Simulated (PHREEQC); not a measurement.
PHREEQC input (ion-association model, wateq4f.dat):

```
SOLUTION 1
  temp 65
  units mmol/kgw
  pH 7 charge
  Na 0.073
END
```

Output (species under 1e-12 mol/kgw left out):

```
Initial solution 1.

-----------------------------Solution composition------------------------------

	Elements           Molality       Moles

	Na                7.300e-05   7.300e-05

----------------------------Description of solution----------------------------

                                       pH  =   8.778      Charge balance
                                       pe  =   4.000
                        Activity of water  =   1.000
                 Ionic strength (mol/kgw)  =   7.300e-05
                       Mass of water (kg)  =   1.000e+00
                 Total alkalinity (eq/kg)  =   7.300e-05
                       Temperature (°C)  =  65.00
                  Electrical balance (eq)  =  -2.633e-16
 Percent error, 100*(Cat-|An|)/(Cat+|An|)  =  -0.00
                               Iterations  =   7
                                  Total H  = 1.110125e+02
                                  Total O  = 5.550629e+01

----------------------------Distribution of species----------------------------

                                               Log       Log       Log    mole V
   Species          Molality    Activity  Molality  Activity     Gamma  cm³/mol

   OH-             7.300e-05   7.222e-05    -4.137    -4.141    -0.005     (0)
   H+              1.684e-09   1.666e-09    -8.774    -8.778    -0.005      0.00
   H2O             5.551e+01   1.000e+00     1.744    -0.000     0.000     18.37
Na            7.300e-05
   Na+             7.300e-05   7.222e-05    -4.137    -4.141    -0.005     (0)

------------------------------Saturation indices-------------------------------

  Phase               SI** log IAP   log K(338 K,   1 atm)

  H2(g)           -25.56    -28.86   -3.30  H2
  H2O(g)           -0.60     -0.00    0.60  H2O
  O2(g)           -20.20    -23.28   -3.08  O2

**For a gas, SI = log10(fugacity). Fugacity = pressure * phi / 1 atm.
  For ideal gases, phi = 1.
```

Precipitation was switched off in this run. Constants without temperature data keep their 25 °C values here. Rows of some solids may be left out of the saturation table. The pe isn't typed and stays at its default of 4, so the indices of metals, sulfur and redox gases mean little. Solids whose constants lack an enthalpy keep their 25 °C log K in the table.
